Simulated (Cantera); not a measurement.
Input: 1 mol Ti, 8.8 mol N₂, 0.5 mol H₂O, equilibrated at 1.00 Torr.

Cantera equilibrium calculation (NASA polynomials, part measured and part estimated; ideal gas, pure solids and liquids). Candidate condensed phases: H₂O, Ti, TiN, TiO, TiO₂, Ti₂O₃, Ti₃O₅, Ti₄O₇; 27 gas species. Mutual solubility and eutectic melting of coexisting phases are not modelled. TiN: taken at fixed stoichiometry. Equilibrium is a limit: real reactors are often held back by kinetics, nucleation or transport.

At 2025 K, list the 5 most abundant gas species with their mole fractions, and the condensed phases.

N₂ 0.938, H₂ 0.0495, H 0.0117, TiO 0.000767, Ti 4.85e-5. Condensed: TiN(s) + Ti₂O₃(s).
